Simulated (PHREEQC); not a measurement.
Part of a PHREEQC output (ion-association model, phreeqc.dat) (species under 1e-09 mol/kgw left out):

```
Initial solution 1.

-----------------------------Solution composition------------------------------

	Elements           Molality       Moles

	Cl                5.600e-04   5.600e-04
	N(-3)             5.100e-02   5.100e-02
	Na                8.210e-03   8.210e-03
	S(6)              7.650e-03   7.650e-03

----------------------------Description of solution----------------------------

                                       pH  =  10.236      Charge balance
                                       pe  =   4.000
    Specific Conductance (µS/cm,  20°C)  = 1657
                        Density (g/cm³)  =   0.99873
                               Volume (L)  =   1.00309
                        Activity of water  =   0.999
                 Ionic strength (mol/kgw)  =   2.257e-02
                       Mass of water (kg)  =   1.000e+00
                 Total alkalinity (eq/kg)  =   4.335e-02
                       Temperature (°C)  =  20.00
                  Electrical balance (eq)  =   2.182e-13
 Percent error, 100*(Cat-|An|)/(Cat+|An|)  =   0.00
                               Iterations  =   7
                                  Total H  = 1.111734e+02
                                  Total O  = 5.553695e+01

----------------------------Distribution of species----------------------------

                                               Log       Log       Log    mole V
   Species          Molality    Activity  Molality  Activity     Gamma  cm³/mol

   OH-             1.368e-04   1.178e-04    -3.864    -3.929    -0.065     -4.20
   H2O             5.551e+01   9.989e-01     1.744    -0.000     0.000     18.05
Cl            5.600e-04
   Cl-             5.600e-04   4.832e-04    -3.252    -3.316    -0.064     18.01
N(-3)         5.100e-02
   NH3             4.321e-02   4.344e-02    -1.364    -1.362     0.002     24.19
   NH4+            7.405e-03   6.337e-03    -2.130    -2.198    -0.068     17.89
   NH4SO4-         3.816e-04   3.304e-04    -3.418    -3.481    -0.063     36.18
Na            8.210e-03
   Na+             8.052e-03   6.990e-03    -2.094    -2.155    -0.061     -1.59
   NaSO4-          1.576e-04   1.373e-04    -3.802    -3.862    -0.060     14.89
S(6)          7.650e-03
   SO4-2           7.111e-03   4.047e-03    -2.148    -2.393    -0.245     14.22
   NH4SO4-         3.816e-04   3.304e-04    -3.418    -3.481    -0.063     36.18
   NaSO4-          1.576e-04   1.373e-04    -3.802    -3.862    -0.060     14.89

------------------------------Saturation indices-------------------------------

  Phase               SI** log IAP   log K(293 K,   1 atm)

  H2(g)           -28.51    -31.60   -3.09  H2
  H2O(g)           -1.63     -0.00    1.63  H2O
  Halite           -7.04     -5.47    1.57  NaCl
  NH3(g)           -3.26     -1.36    1.90  NH3
  O2(g)           -27.97    -30.82   -2.85  O2

**For a gas, SI = log10(fugacity). Fugacity = pressure * phi / 1 atm.
  For ideal gases, phi = 1.
```

Q: What share of the S does its main species hold, and what mean charge does dissolved S carry?

A: SO4-2 holds 93 % of the S; over all its species the charge per S is -1.93.

This is a speciation only: nothing precipitates in the calculation. Rows of some solids may be left out of the saturation table. The pe isn't typed and stays at its default of 4, so the indices of metals, sulfur and redox gases mean little.
